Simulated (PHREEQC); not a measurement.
Part of a PHREEQC output (ion-association model, phreeqc.dat) (species under 1e-09 mol/kgw left out):

```
Initial solution 1.

-----------------------------Solution composition------------------------------

	Elements           Molality       Moles

	F                 2.280e-02   2.280e-02
	N(-3)             6.700e-03   6.700e-03

----------------------------Description of solution----------------------------

                                       pH  =   3.158      Charge balance
                                       pe  =   4.000
    Specific Conductance (µS/cm,  67°C)  = 2269
                        Density (g/cm³)  =   0.97970
                               Volume (L)  =   1.02131
                        Activity of water  =   0.999
                 Ionic strength (mol/kgw)  =   7.459e-03
                       Mass of water (kg)  =   1.000e+00
                 Total alkalinity (eq/kg)  =  -1.610e-02
                       Temperature (°C)  =  67.00
                  Electrical balance (eq)  =  -2.020e-17
 Percent error, 100*(Cat-|An|)/(Cat+|An|)  =  -0.00
                               Iterations  =   8
                                  Total H  = 1.110553e+02
                                  Total O  = 5.550622e+01

----------------------------Distribution of species----------------------------

                                               Log       Log       Log    mole V
   Species          Molality    Activity  Molality  Activity     Gamma  cm³/mol

   H+              7.590e-04   6.955e-04    -3.120    -3.158    -0.038      0.00
   H2O             5.551e+01   9.995e-01     1.744    -0.000     0.000     18.39
F             2.280e-02
   HF              1.488e-02   1.491e-02    -1.827    -1.827     0.001     13.69
   F-              7.001e-03   6.335e-03    -2.155    -2.198    -0.043     -1.98
   HF2-            4.575e-04   4.145e-04    -3.340    -3.382    -0.043     22.61
N(-3)         6.700e-03
   NH4+            6.700e-03   6.045e-03    -2.174    -2.219    -0.045     18.22
   NH3             6.563e-08   6.574e-08    -7.183    -7.182     0.001     24.69

------------------------------Saturation indices-------------------------------

  Phase               SI** log IAP   log K(340 K,   1 atm)

  H2(g)           -14.49    -17.62   -3.14  H2
  H2O(g)           -0.57     -0.00    0.57  H2O
  NH3(g)           -8.23     -7.18    1.05  NH3
  O2(g)           -42.17    -45.25   -3.08  O2

**For a gas, SI = log10(fugacity). Fugacity = pressure * phi / 1 atm.
  For ideal gases, phi = 1.
```

Question: What share of the F does its main species hold, and what mean charge does dissolved F carry?

Answer: HF holds 65 % of the F; over all its species the charge per F is -0.33.

No solid was allowed to form. Complexes and solids missing from the database can't appear. Constants without temperature data keep their 25 °C values here. Rows of some solids may be left out of the saturation table. The pe isn't typed and stays at its default of 4, so the indices of metals, sulfur and redox gases mean little. The printed conductance leaves out ions that have no diffusion coefficient in the database. Solids whose constants lack an enthalpy keep their 25 °C log K in the table.
